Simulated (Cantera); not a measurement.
## Reactions in the system C-Cl-Ti

Standard-state values (1 bar) from the NASA 1993 polynomials, evaluated with Cantera. Values are per mole of reaction as written; species without (g) are pure solids or liquids, kept so even where they would boil at 1 bar. TiC: taken at fixed stoichiometry.

7 C + 4 TiCl₃ = 4 TiC + 3 CCl₄(g)

```json
[
 {"T (K)": "573", "ΔH° (kJ)": "1851.8", "ΔS° (J/K)": "399.9", "ΔG° (kJ)": "1622.7", "log10 K": "-147.92"},
 {"T (K)": "673", "ΔH° (kJ)": "1848.2", "ΔS° (J/K)": "394.0", "ΔG° (kJ)": "1583.0", "log10 K": "-122.86"},
 {"T (K)": "773", "ΔH° (kJ)": "1844.0", "ΔS° (J/K)": "388.2", "ΔG° (kJ)": "1543.9", "log10 K": "-104.32"},
 {"T (K)": "873", "ΔH° (kJ)": "1839.0", "ΔS° (J/K)": "382.2", "ΔG° (kJ)": "1505.3", "log10 K": "-90.07"},
 {"T (K)": "973", "ΔH° (kJ)": "1833.5", "ΔS° (J/K)": "376.2", "ΔG° (kJ)": "1467.4", "log10 K": "-78.78"}
]
```

Cl(g) + TiCl₂ = TiCl₃

```json
[
 {"T (K)": "573", "ΔH° (kJ)": "-326.8", "ΔS° (J/K)": "-110.8", "ΔG° (kJ)": "-263.3", "log10 K": "24.00"},
 {"T (K)": "673", "ΔH° (kJ)": "-326.8", "ΔS° (J/K)": "-110.7", "ΔG° (kJ)": "-252.2", "log10 K": "19.58"},
 {"T (K)": "773", "ΔH° (kJ)": "-326.8", "ΔS° (J/K)": "-110.7", "ΔG° (kJ)": "-241.2", "log10 K": "16.30"},
 {"T (K)": "873", "ΔH° (kJ)": "-326.8", "ΔS° (J/K)": "-110.8", "ΔG° (kJ)": "-230.1", "log10 K": "13.77"},
 {"T (K)": "973", "ΔH° (kJ)": "-326.9", "ΔS° (J/K)": "-110.9", "ΔG° (kJ)": "-219.0", "log10 K": "11.76"}
]
```
